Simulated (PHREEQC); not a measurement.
0.1 mol of SiO2(a) (SiO2) is brought to equilibrium with 1 kg of water holding 140 mmol/kgw LiCl, with rising amounts of HBr, at 25 °C. Oxygen alone is held at its pressure in air (log pO2 = -0.68). No CO2 enters from the air. Names ending in (a), (am) or -a are amorphous solids. The run lets SiO2(a) precipitate or redissolve, and no other solid.

All values are PHREEQC results (ion-association model, phreeqc.dat), not measurements.

| HBr added (mol) | pH | dissolved Si (mol/kgw) |
|---|---|---|
| 0 | 6.25 | 0.00186 |
| 0.00833 | 2.17 | 0.00186 |
| 0.0167 | 1.87 | 0.00185 |
| 0.025 | (withheld) | 0.00185 |
| 0.0333 | 1.57 | 0.00184 |
| 0.0417 | (withheld) | 0.00184 |
| 0.05 | (withheld) | 0.00183 |
| 0.0583 | (withheld) | 0.00183 |
| 0.0667 | 1.27 | 0.00183 |
| 0.075 | 1.22 | 0.00182 |
| 0.0833 | (withheld) | 0.00182 |
| 0.0917 | (withheld) | 0.00181 |
| 0.1 | 1.10 | 0.00181 |

Question: Fill in the missing entries.

Answer: 
- 0.025, pH: 1.70
- 0.0417, pH: 1.48
- 0.05, pH: 1.40
- 0.0583, pH: 1.33
- 0.0833, pH: 1.18
- 0.0917, pH: 1.14
